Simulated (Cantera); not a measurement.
Source: NASA polynomial tables (part measured, part estimated), evaluated in Cantera. Values are per mole of reaction as written; species without (g) are pure solids or liquids, kept so even where they would boil at 1 bar.

MgO + N2O(g) = 2 NO(g) + Mg(g), with ΔH° = 849.3 kJ and ΔS° = 323.2 J/K at 300 K.

Q: How far is the shortcut ΔG° ≈ ΔH°(300 K) − T·ΔS°(300 K) from the full temperature-dependent value at 2150, 2200, 2250, 2300, 2350, 2400, 2450, 2500, 2550, 2600 K?

A: 
```
T (K)  shortcut (kJ)  full (kJ)  difference (kJ)  difference in log10 K
-----  -------------  ---------  ---------------  ---------------------
2150           154.4      180.8            -26.5                   0.64
2200           138.2      166.0            -27.8                   0.66
2250           122.0      151.3            -29.2                   0.68
2300           105.9      136.5            -30.7                   0.70
2350            89.7      121.8            -32.1                   0.71
2400            73.6      107.1            -33.6                   0.73
2450            57.4       92.5            -35.1                   0.75
2500            41.2       77.8            -36.6                   0.76
2550            25.1       63.2            -38.2                   0.78
2600             8.9       48.7            -39.7                   0.80
```
The shortcut ignores the heat-capacity change of the reaction.
